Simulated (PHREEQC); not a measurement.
0.042 g of hydrous ferric oxide (600 m²/g; 0.2 weak and 0.005 strong sites per Fe, Dzombak-Morel constants, diffuse double layer) in 1 kg of water with 0.005 mol/kgw of an inert sodium salt and 0.025 mmol/kgw CaCl2, 0.0032 mmol/kgw CdCl2 and 0.019 mmol/kgw CuSO4, at 25 °C; the pH is set by adding NaOH or the inert anion's acid. Oxygen alone is held at its pressure in air (log pO2 = -0.68). CO2 from the air is kept out. Precipitation was switched off in this run.

All values are PHREEQC results (ion-association model, wateq4f.dat), not measurements.

| pH | Ca sorbed (%) | Cd sorbed (%) | S sorbed (%) |
|---|---|---|---|
| 4 | 0.0 | 0.0 | 99.1 |
| 4.5 | 0.0 | 0.0 | 96.7 |
| 5 | 0.0 | 0.0 | 88.5 |
| 5.5 | 0.0 | 0.1 | … |
| 6 | 0.0 | 0.3 | 51.4 |
| 6.5 | 0.0 | … | 30.4 |
| 7 | 0.0 | … | 11.2 |
| 7.5 | 0.0 | … | 2.2 |
| 8 | 0.2 | … | 0.3 |
| 8.5 | 1.3 | 94.8 | 0.0 |
| 9 | 9.1 | 99.2 | 0.0 |
| 9.5 | … | 99.8 | 0.0 |
| 10 | 65.7 | 99.9 | 0.0 |
| 10.5 | … | 100.0 | 0.0 |
| 11 | 98.1 | 100.0 | 0.0 |
| 11.5 | 99.7 | 99.9 | 0.0 |
| 12 | 99.9 | 99.9 | 0.0 |

Q: What belongs in the gaps?

A: 
- 5.5, S sorbed (%): 71.4
- 6.5, Cd sorbed (%): 1.1
- 7, Cd sorbed (%): 5.8
- 7.5, Cd sorbed (%): 27.6
- 8, Cd sorbed (%): 70.7
- 9.5, Ca sorbed (%): 33.4
- 10.5, Ca sorbed (%): 89.6

Along this series the solution becomes supersaturated in solids that the run did not let form, among them Tenorite. Complexes and solids missing from the database can't appear. The database's constant for dissolved Cu(OH)2 is higher than later reviews accept.
